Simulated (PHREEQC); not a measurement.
0.35 g of hydrous ferric oxide (600 m²/g; 0.2 weak and 0.005 strong sites per Fe, Dzombak-Morel constants, diffuse double layer) in 1 kg of water with 0.1 mol/kgw of an inert sodium salt and 0.00029 mol NaAsO2, at 25 °C; the pH is set by adding NaOH or the inert anion's acid. No oxygen is let in. No CO2 enters from the air. Precipitation was switched off in this run.

Base run: PHREEQC, ion-association model, wateq4f.dat. Each further column changes one thing. The table gives surface potential ψ (mV).

| pH | base | background salt from 0.1 to 0.01 mol/kgw | oxide from 0.35 to 1.8 g/kgw | 8.8e-05 mol/kgw NaF added |
|---|---|---|---|---|
| 3 | 139 | 186 | 149 | 137 |
| 3.75 | 132 | 177 | 146 | 128 |
| 4.5 | 123 | 159 | 136 | 119 |
| 4.88 | 116 | 147 | 127 | 113 |
| 5.62 | 97 | 120 | 105 | 94 |
| 6.38 | 72 | 88 | 78 | 70 |
| 7.12 | 43 | 52 | 46 | 42 |
| 7.5 | 27 | 32 | 29 | 26 |
| 8.25 | -6 | -7 | -7 | -6 |
| 9 | -39 | -47 | -42 | -39 |

The oxide is taken as insoluble; below pH 4 it would dissolve.
